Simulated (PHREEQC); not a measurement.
Model water analysis in mg/kgw, 20 °C, pH 7.44, pe 12.3: Na 36.1; K 18.4; Ca 346; Mg 34.1; Cl 117; S(6) as SO4 523; Alkalinity as HCO3 475; Br 3.52; Ba 2.75; B 0.369; Cu(2) 5.47.

Valence states are taken as typed.

Model: ion-association model, wateq4f.dat, run in PHREEQC.

| quantity | before | after |
|---|---|---|
| ionic strength (mol/kgw) | 0.0300 | 0.0321 |
| CO2 (mol/kgw) | 0.000532 | 0.000526 |
| MgSO4 (mol/kgw) | 0.000247 | 0.000467 |
| CuCO3 (mol/kgw) | 5.39e-5 | 5.37e-5 |
| SI of Cu(OH)2 (Cu(OH)2) | +0.20 | +0.21 |
| SI of Magnesite (MgCO3) | -0.42 | -0.12 |

Question: Which change was made?
A. pH from 7.44 to 7.94 at the same alkalinity
B. Mg from 34.1 to 68.2 mg/kgw
C. pH from 7.44 to 6.94 at the same alkalinity
D. K from 18.4 to 9.2 mg/kgw

Answer: B, Mg from 34.1 to 68.2 mg/kgw

This is a speciation only: nothing precipitates in the calculation. Some of these states are supersaturated (in Barite, Malachite, for instance). The database's constant for dissolved Cu(OH)2 is higher than later reviews accept.
